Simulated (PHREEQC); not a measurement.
Predominance of S at 10 °C: total S 3e-06 mol/kgw, C(4) 0.003, in an inert sodium salt; pH is set by adding NaOH or an inert acid, and the ionic strength runs from 0.019 to 0.14 mol/kgw over the map. No CO2 enters from the air. The second axis is pe, inside the stability field of water, with full redox equilibrium; C(-4) is shut off. Solids allowed: Mirabilite, Sulfur. Others were left out. The polysulfide entries of wateq4f.dat were taken out for this run. Each point names the form that holds most of the S.

Model: ion-association model, wateq4f.dat, run in PHREEQC.

Question: Which form predominates at each of these points? (1) pH 10, pe -8.5 (Eh -0.48 V); (2) pH 10, pe 0.5 (Eh 0.03 V); (3) pH 4, pe -2.5 (Eh -0.14 V); (4) pH 10, pe -4 (Eh -0.22 V); (5) pH 3, pe -1 (Eh -0.06 V).

Answer: (1) HS-; (2) SO4-2; (3) H2S (aq); (4) SO4-2; (5) H2S (aq).

Phases and species missing from the database can't appear, and slow reactions may keep a real system off this map. At this temperature some constants are extrapolated from 25 °C, and those without enthalpy data are left unchanged.
